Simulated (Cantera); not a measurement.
A Cantera script and its output.

```python
import numpy as np
import cantera as ct

gas = ct.Solution("gri30.yaml")
gas.TPX = 2198, 101325, {'CH4': 1, 'CO2': 1.8}
inlet = ct.Reservoir(gas, clone=True)

reactor = ct.IdealGasConstPressureReactor(gas, energy="off", clone=False)
exhaust = ct.Reservoir(gas, clone=True)
tau = [1.1, 0.45, 0.18, 0.072, 0.029, 0.012, 0.0047, 0.0019, 0.00077, 0.00031][0]
for a, b in ((inlet, reactor), (reactor, exhaust)):
    ct.MassFlowController(a, b, mdot=lambda t: reactor.mass / tau)
net = ct.ReactorNet([reactor])
show = ['CH4', 'CO2', 'C2H', 'H', 'H2O2', 'CH2O', 'CH2CO']

rows = []
print(f"{'tau/s':>10s}{'T/K':>9s}" + "".join(f"{s:>11s}" for s in show))
for tau in [1.1, 0.45, 0.18, 0.072, 0.029, 0.012, 0.0047, 0.0019, 0.00077, 0.00031]:
    net.initial_time = 0.0
    net.advance(30 * tau)
    before = gas.X
    net.advance(40 * tau)
    drift = np.max(np.abs(gas.X - before) / (gas.X + 1e-9))
    rows.append([gas.T, *gas[show].X, drift])
    print(f"{tau:10.3e}{gas.T:9.1f}" + "".join(f"{x:11.3e}" for x in gas[show].X))
```

Output:

```
     tau/s      T/K        CH4        CO2        C2H          H       H2O2       CH2O      CH2CO
 1.100e+00   2198.0  9.910e-05  4.329e-02  1.367e-09  2.860e-03  1.813e-10  2.185e-07  1.463e-07
 4.500e-01   2198.0  2.502e-04  4.344e-02  8.044e-09  2.781e-03  1.729e-10  4.427e-07  3.850e-07
 1.800e-01   2198.0  6.142e-04  4.384e-02  4.602e-08  2.717e-03  1.677e-10  9.785e-07  1.070e-06
 7.200e-02   2198.0  1.388e-03  4.498e-02  2.261e-07  2.663e-03  1.680e-10  2.147e-06  3.064e-06
 2.900e-02   2198.0  2.816e-03  4.807e-02  8.917e-07  2.591e-03  1.778e-10  4.515e-06  8.655e-06
 1.200e-02   2198.0  5.070e-03  5.542e-02  2.689e-06  2.469e-03  2.062e-10  9.146e-06  2.235e-05
 4.700e-03   2198.0  8.697e-03  7.260e-02  6.768e-06  2.249e-03  2.717e-10  1.982e-05  5.463e-05
 1.900e-03   2198.0  1.414e-02  1.050e-01  1.305e-05  1.953e-03  3.673e-10  4.282e-05  1.106e-04
 7.700e-04   2198.0  2.377e-02  1.614e-01  1.991e-05  1.641e-03  4.312e-10  8.851e-05  1.778e-04
 3.100e-04   2198.0  4.320e-02  2.488e-01  2.356e-05  1.418e-03  3.650e-10  1.596e-04  2.037e-04
```

Computed with Cantera and GRI-Mech 3.0 (53 species, 325 reactions).
